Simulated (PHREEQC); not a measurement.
A solution holds 0.097 mol NH3, 0.0018 mol H4SiO4 and 0.00057 mol K3PO4 per kg of water, at 25 °C. Closed to the air; pH follows from the charge balance.

Model: ion-association model, wateq4f.dat, run in PHREEQC.

Q: Give the saturation index SI = log(IAP/K) of Quartz (SiO2), Chalcedony (SiO2), before anything precipitates. Which could form?

A: Quartz +0.07; Chalcedony -0.36. Supersaturated: Quartz. (pH 10.94.)

H3PO4, which wateq4f.dat lacks, is added to it with the constant of phreeqc.dat.
